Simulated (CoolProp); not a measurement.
A single-stage vapour-compression cycle with R1123: evaporating at 231.15 K (dew point), condensing at 260.15 K (bubble point), superheat 0 K, subcooling 8 K, compressor efficiency 0.8, no pressure losses. Each further row changes one setting.

Values from CoolProp's reference Helmholtz-energy equation of state, Akasaka 2020.

```
case                              cooling COP  pressure ratio  discharge temperature (K)  refrigerating effect (kJ/kg)  volumetric capacity (kJ/m³)
--------------------------------  -----------  --------------  -------------------------  ----------------------------  ---------------------------
as stated                                5.90            2.92                      278.4                           183                         2080
evaporating temperature 236.15 K         7.43            2.38                      274.6                           185                         2570
condensing temperature 255.15 K             …            2.48                          …                           189                         2160
subcooling 13 K                          6.12            2.92                      278.4                           189                         2160
superheat 10 K                           5.84            2.92                      288.8                           190                            …
compressor efficiency 0.7                5.16            2.92                          …                           183                         2080
```

Some entries are withheld; supply them.


- condensing temperature 255.15 K, cooling COP: 7.30
- condensing temperature 255.15 K, discharge temperature (K): 270.8
- superheat 10 K, volumetric capacity (kJ/m³): 2060
- compressor efficiency 0.7, discharge temperature (K): 283.2
